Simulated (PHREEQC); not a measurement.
Consider water at 27 °C with 4 mmol/kgw KI, 0.14 mmol/kgw Na3PO4 and 0.63 mmol/kgw NaHF2. It is in equilibrium with CO2 at log p = -1 (atm). Otherwise closed; pH follows from the charge balance.

All values are PHREEQC results (ion-association model, wateq4f.dat), not measurements.

No solid was allowed to form.

Question: Order these F species by the share of F that they hold, largest first: HF, HF2-, F-.

Answer: F- (83 %), HF (17 %), HF2- (0.14 %)

The pH is 3.86 and the ionic strength 0.00520 mol/kgw. H3PO4, which wateq4f.dat lacks, is added to it with the constant of phreeqc.dat.
